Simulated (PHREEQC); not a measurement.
A solution holds 0.00058 mol H3PO4, 6e-05 mol Na2CO3 and 9.8e-06 mol KCl per kg of water, at 40 °C. Closed to the air; pH follows from the charge balance.

Computed with PHREEQC (ion-association model, phreeqc.dat).

This is a speciation only: nothing precipitates in the calculation.

### Question
Estimate the pH.

### Answer
pH 3.39.

### Question
In which forms is P present?

### Answer
H2PO4- 93 %, H3PO4 6.5 % of the P.

Species that the database lacks are ignored. At this temperature some constants are extrapolated from 25 °C, and those without enthalpy data are left unchanged.
